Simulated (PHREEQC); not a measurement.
**Polishing slurry liquid (model solution)**

Dissolve 0.064 mol K2CO3 and 0.00029 mol H3BO3 per kg of water at 20 °C. Closed to the air; pH follows from the charge balance.

Computed with PHREEQC (Pitzer model, pitzer.dat).

Question: Give the saturation index SI = log(IAP/K) of Boric_acid,s (B(OH)3), Kalicinite (KHCO3), before anything precipitates. Which could form?

Answer: Boric_acid,s -5.81; Kalicinite -4.23. All of them are undersaturated. (pH 11.39.)
